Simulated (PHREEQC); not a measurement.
Part of a PHREEQC output (ion-association model, phreeqc.dat) (species under 1e-09 mol/kgw left out):

```
Initial solution 1.

-----------------------------Solution composition------------------------------

	Elements           Molality       Moles

	B                 6.200e-04   6.200e-04
	C(4)              5.200e-04   5.200e-04
	Li                7.700e-03   7.700e-03
	Na                1.040e-03   1.040e-03

----------------------------Description of solution----------------------------

                                       pH  =  11.802      Charge balance
                                       pe  =   4.000
    Specific Conductance (µS/cm,  25°C)  = 1700
                        Density (g/cm³)  =   0.99735
                               Volume (L)  =   1.00292
                        Activity of water  =   1.000
                 Ionic strength (mol/kgw)  =   9.234e-03
                       Mass of water (kg)  =   1.000e+00
                 Total alkalinity (eq/kg)  =   8.740e-03
                       Total CO2 (mol/kg)  =   5.200e-04
                       Temperature (°C)  =  25.00
                  Electrical balance (eq)  =  -5.628e-11
 Percent error, 100*(Cat-|An|)/(Cat+|An|)  =  -0.00
                               Iterations  =   9
                                  Total H  = 1.110208e+02
                                  Total O  = 5.551673e+01

----------------------------Distribution of species----------------------------

                                               Log       Log       Log    mole V
   Species          Molality    Activity  Molality  Activity     Gamma  cm³/mol

   OH-             7.094e-03   6.409e-03    -2.149    -2.193    -0.044     -4.04
   H2O             5.551e+01   9.997e-01     1.744    -0.000     0.000     18.07
B             6.200e-04
   H2BO3-          6.185e-04   5.598e-04    -3.209    -3.252    -0.043     (0)
   H3BO3           1.533e-06   1.536e-06    -5.815    -5.814     0.001     39.23
C(4)          5.200e-04
   CO3-2           5.008e-04   3.405e-04    -3.300    -3.468    -0.167     -5.03
   HCO3-           1.263e-05   1.147e-05    -4.899    -4.941    -0.042     24.76
   NaCO3-          6.563e-06   5.940e-06    -5.183    -5.226    -0.043     -0.93
   NaHCO3          6.027e-09   6.040e-09    -8.220    -8.219     0.001      1.80
Li            7.700e-03
   Li+             7.700e-03   7.003e-03    -2.114    -2.155    -0.041     -1.35
Na            1.040e-03
   Na+             1.033e-03   9.367e-04    -2.986    -3.028    -0.043     -1.38
   NaCO3-          6.563e-06   5.940e-06    -5.183    -5.226    -0.043     -0.93
   NaHCO3          6.027e-09   6.040e-09    -8.220    -8.219     0.001      1.80

------------------------------Saturation indices-------------------------------

  Phase               SI** log IAP   log K(298 K,   1 atm)

  CO2(g)           -8.92    -10.39   -1.47  CO2
  H2(g)           -31.65    -34.75   -3.10  H2
  H2O(g)           -1.50     -0.00    1.50  H2O
  O2(g)           -19.98    -22.87   -2.89  O2

**For a gas, SI = log10(fugacity). Fugacity = pressure * phi / 1 atm.
  For ideal gases, phi = 1.
```

**Question.** What share of the C does its main species hold, and what mean charge does dissolved C carry?

**Answer.** CO3-2 holds 96 % of the C; over all its species the charge per C is -1.96.

No solid was allowed to form. Complexes and solids missing from the database can't appear. Rows of some solids may be left out of the saturation table. The pe isn't typed and stays at its default of 4, so the indices of metals, sulfur and redox gases mean little. The printed conductance leaves out ions that have no diffusion coefficient in the database.
